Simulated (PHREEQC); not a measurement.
0.61 g of hydrous ferric oxide (600 m²/g; 0.2 weak and 0.005 strong sites per Fe, Dzombak-Morel constants, diffuse double layer) in 1 kg of water with 0.05 mol/kgw of an inert sodium salt and 8.2e-06 mol/kgw CuSO4 and 8.8e-06 mol/kgw Ag2SO4, at 25 °C; the pH is set by adding NaOH or the inert anion's acid. O2 is buffered at 0.21 atm. CO2 from the air is kept out. Nothing may precipitate in this run.

Base run: PHREEQC, ion-association model, wateq4f.dat. Each further column changes one thing. The table gives S sorbed (%).

```
pH    base  no electrostatic term (-no_edl)  background salt from 0.05 to 0.005 mol/kgw  oxide from 0.61 to 3 g/kgw  0.0004 mol/kgw Na2SO4 added
----  ----  -------------------------------  ------------------------------------------  --------------------------  ---------------------------
3     99.9                              0.2                                       100.0                       100.0                         95.7
3.38  99.9                              0.2                                       100.0                       100.0                         95.6
4.12  99.8                              0.2                                       100.0                       100.0                         93.5
4.5   99.6                              0.2                                       100.0                        99.9                         90.5
4.88  99.1                              0.2                                        99.9                        99.8                         84.8
5.62  94.7                              0.2                                        99.2                        98.9                         63.9
6     85.5                              0.2                                        96.9                        96.9                         49.0
6.38  64.4                              0.2                                        87.8                        90.3                         33.3
7.12  12.5                              0.2                                        27.3                        40.7                          8.8
7.5    3.3                              0.3                                         7.0                        13.9                          2.9
7.88   0.7                              0.3                                         1.4                         3.5                          0.7
8.62   0.0                              0.2                                         0.1                         0.2                          0.0
9      0.0                              0.2                                         0.0                         0.0                          0.0
```

The database's constant for dissolved Cu(OH)2 is higher than later reviews accept. The oxide is taken as insoluble; below pH 4 it would dissolve.
